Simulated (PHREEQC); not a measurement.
PHREEQC input (ion-association model, wateq4f.dat):

```
SOLUTION_SPECIES
  PO4-3 + 3H+ = H3PO4  # constants of phreeqc.dat
    -log_k 21.721
    -delta_h -10.1 kJ
SOLUTION 1
  temp 25
  units mmol/kgw
  pH 7 charge
  P 2.9
  Na 40.9
  C(4) 19
  Cl 2.1
  K 2.1
END
```

Output (species under 1e-08 mol/kgw left out):

```
Initial solution 1.

-----------------------------Solution composition------------------------------

	Elements           Molality       Moles

	C(4)              1.900e-02   1.900e-02
	Cl                2.100e-03   2.100e-03
	K                 2.100e-03   2.100e-03
	Na                4.090e-02   4.090e-02
	P                 2.900e-03   2.900e-03

----------------------------Description of solution----------------------------

                                       pH  =  10.605      Charge balance
                                       pe  =   4.000
                        Activity of water  =   0.999
                 Ionic strength (mol/kgw)  =   5.396e-02
                       Mass of water (kg)  =   1.000e+00
                 Total alkalinity (eq/kg)  =   3.800e-02
                       Total CO2 (mol/kg)  =   1.900e-02
                       Temperature (°C)  =  25.00
                  Electrical balance (eq)  =   1.177e-15
 Percent error, 100*(Cat-|An|)/(Cat+|An|)  =   0.00
                               Iterations  =   9
                                  Total H  = 1.110192e+02
                                  Total O  = 5.557532e+01

----------------------------Distribution of species----------------------------

                                               Log       Log       Log    mole V
   Species          Molality    Activity  Molality  Activity     Gamma  cm³/mol

   OH-             5.000e-04   4.032e-04    -3.301    -3.395    -0.094     (0)
   H2O             5.551e+01   9.989e-01     1.744    -0.000     0.000     18.07
C(4)          1.900e-02
   CO3-2           1.175e-02   5.426e-03    -1.930    -2.266    -0.336     (0)
   NaCO3-          3.719e-03   3.065e-03    -2.430    -2.514    -0.084     (0)
   HCO3-           3.481e-03   2.870e-03    -2.458    -2.542    -0.084     (0)
   NaHCO3          4.836e-05   4.896e-05    -4.316    -4.310     0.005     (0)
   CO2             1.582e-07   1.602e-07    -6.801    -6.795     0.005     (0)
Cl            2.100e-03
   Cl-             2.100e-03   1.696e-03    -2.678    -2.770    -0.093     (0)
K             2.100e-03
   K+              2.095e-03   1.692e-03    -2.679    -2.771    -0.093     (0)
   KHPO4-          4.864e-06   4.010e-06    -5.313    -5.397    -0.084     (0)
Na            4.090e-02
   Na+             3.705e-02   3.034e-02    -1.431    -1.518    -0.087     (0)
   NaCO3-          3.719e-03   3.065e-03    -2.430    -2.514    -0.084     (0)
   NaHPO4-         8.720e-05   7.188e-05    -4.059    -4.143    -0.084     (0)
   NaHCO3          4.836e-05   4.896e-05    -4.316    -4.310     0.005     (0)
P             2.900e-03
   HPO4-2          2.677e-03   1.215e-03    -2.572    -2.915    -0.343     (0)
   PO4-3           1.306e-04   2.208e-05    -3.884    -4.656    -0.772     (0)
   NaHPO4-         8.720e-05   7.188e-05    -4.059    -4.143    -0.084     (0)
   KHPO4-          4.864e-06   4.010e-06    -5.313    -5.397    -0.084     (0)
   H2PO4-          5.888e-07   4.854e-07    -6.230    -6.314    -0.084     (0)

------------------------------Saturation indices-------------------------------

  Phase               SI** log IAP   log K(298 K,   1 atm)

  CO2(g)           -5.33     -6.80   -1.47  CO2
  H2(g)           -29.21    -32.36   -3.15  H2
  H2O(g)           -1.51     -0.00    1.51  H2O
  Halite           -5.87     -4.29    1.58  NaCl
  Nahcolite        -3.51     -4.06   -0.55  NaHCO3
  Natron           -4.00     -5.31   -1.31  Na2CO3:10H2O
  O2(g)           -24.77    -27.66   -2.89  O2
  Thermonatrite    -5.43     -5.30    0.12  Na2CO3:H2O
  Trona            -8.57     -9.36   -0.80  NaHCO3:Na2CO3:2H2O

**For a gas, SI = log10(fugacity). Fugacity = pressure * phi / 1 atm.
  For ideal gases, phi = 1.
```

No solid was allowed to form. H3PO4, which wateq4f.dat lacks, is added to it with the constant of phreeqc.dat. Rows of some solids may be left out of the saturation table. The pe isn't typed and stays at its default of 4, so the indices of metals, sulfur and redox gases mean little.
